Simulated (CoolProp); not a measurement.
The fluid at 409.25 K and 10 MPa is throttled through a valve to 1.47 MPa with no heat exchange. The same conditions are run with several fluids, on thermodynamics alone (safety and materials aside).

The numbers come from the reference Helmholtz-energy equation of state of each fluid (cyclopropane: Polt 1992; CHF3 (R23): Penoncello 2003; R410A: Lemmon 2003; oxygen: Schmidt 1985; R507A: Lemmon 2003) in CoolProp. The equations of Platzer and Polt are older, rougher fits. Blends and air are pseudo-pure fits.

Rank cyclopropane, CHF3 (R23), R410A, oxygen, R507A by temperature change (K), highest first.

oxygen (-10.3), CHF3 (R23) (-48.1), R507A (-68.7), R410A (-78.7), cyclopropane (-82.2)

```tsv
fluid	final phase	final density (kg/m³)
cyclopropane	two-phase, vapour fraction 0.675	41.6
CHF3 (R23)	gas	36.4
R410A	gas	45.3
oxygen	gas	14.2
R507A	gas	61.5
```

Above 300 K oxygen's equation is extrapolated.
